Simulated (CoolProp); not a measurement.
A single-stage vapour-compression cycle with the fluid: evaporating at 228.15 K (dew point), condensing at 292.15 K (bubble point), superheat 10 K, subcooling 5 K, compressor efficiency 0.6, no pressure losses. The same conditions are run with several fluids, on thermodynamics alone (safety and materials aside).

Model: reference Helmholtz-energy equation of state of each fluid (R143a: Lemmon and Jacobsen 2000; R134a: Tillner-Roth 1994; C3F8 (R218): Lemmon 2006; R152A: Outcalt 1996; R404A: Lemmon 2003; R1123: Akasaka 2020), in CoolProp. Blends and air are pseudo-pure fits.

Rank R143a, R134a, C3F8 (R218), R152A, R404A, R1123 by cooling COP, highest first.

R152A (1.71), R134a (1.67), R143a (1.60), R404A (1.55), R1123 (1.54), C3F8 (R218) (1.34)

```json
[
 {"fluid": "R143a", "pressure ratio": "9.56", "discharge temperature (K)": "349.7", "refrigerating effect (kJ/kg)": "149", "volumetric capacity (kJ/m³)": "744"},
 {"fluid": "R134a", "pressure ratio": "14.2", "discharge temperature (K)": "358.2", "refrigerating effect (kJ/kg)": "159", "volumetric capacity (kJ/m³)": "327"},
 {"fluid": "C3F8 (R218)", "pressure ratio": "10.7", "discharge temperature (K)": "302.3", "refrigerating effect (kJ/kg)": "54.2", "volumetric capacity (kJ/m³)": "367"},
 {"fluid": "R152A", "pressure ratio": "13.7", "discharge temperature (K)": "386.6", "refrigerating effect (kJ/kg)": "259", "volumetric capacity (kJ/m³)": "319"},
 {"fluid": "R404A", "pressure ratio": "10.3", "discharge temperature (K)": "345.4", "refrigerating effect (kJ/kg)": "129", "volumetric capacity (kJ/m³)": "684"},
 {"fluid": "R1123", "pressure ratio": "8.35", "discharge temperature (K)": "357.4", "refrigerating effect (kJ/kg)": "137", "volumetric capacity (kJ/m³)": "1310"}
]
```
